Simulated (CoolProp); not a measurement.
A simple Rankine cycle with R1234ze(Z): condensing at 326.15 K, boiler at 2.43 MPa, turbine inlet 439 K, turbine efficiency 0.9, pump efficiency 0.6, no recuperator. Each further row changes one setting.

The numbers come from the reference Helmholtz-energy equation of state, Akasaka 2019 in CoolProp.

```
case                             thermal efficiency (%)  net work (kJ/kg)  heat in (kJ/kg)  turbine exit temperature (K)  volume ratio over the turbine
-------------------------------  ----------------------  ----------------  ---------------  ----------------------------  -----------------------------
as stated                                          13.1                 ?              274                             ?                           6.17
condensing temperature 318.15 K                    14.5                 ?              285                         369.5                           7.74
boiler pressure 1.7 MPa                               ?              31.5                ?                         392.6                           4.06
turbine efficiency 0.8                             11.6              31.7              274                         380.5                           6.26
```

Task: Some entries are withheld; supply them.

Result: 
- as stated, net work (kJ/kg): 36.0
- as stated, turbine exit temperature (K): 376.2
- condensing temperature 318.15 K, net work (kJ/kg): 41.2
- boiler pressure 1.7 MPa, thermal efficiency (%): 11.0
- boiler pressure 1.7 MPa, heat in (kJ/kg): 286
